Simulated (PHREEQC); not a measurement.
Predominance of Cu at 25 °C: total Cu 7e-05 mol/kgw, in an inert sodium salt; pH is set by adding NaOH or an inert acid, and the ionic strength runs from 0.0013 to 0.14 mol/kgw over the map. No CO2 enters from the air. The second axis is pe, inside the stability field of water, with full redox equilibrium. Only these solids could form: Tenorite, CuMetal, Cuprite.  Each point names the form that holds most of the Cu.

All values are PHREEQC results (ion-association model, wateq4f.dat), not measurements.

Which form predominates at each of these points? (1) pH 5, pe 0.5 (Eh 0.03 V); (2) pH 12, pe 3.5 (Eh 0.21 V); (3) pH 6, pe -2.5 (Eh -0.15 V).

(1) CuMetal (solid); (2) Tenorite (solid); (3) CuMetal (solid).

Phases and species missing from the database can't appear, and slow reactions may keep a real system off this map.
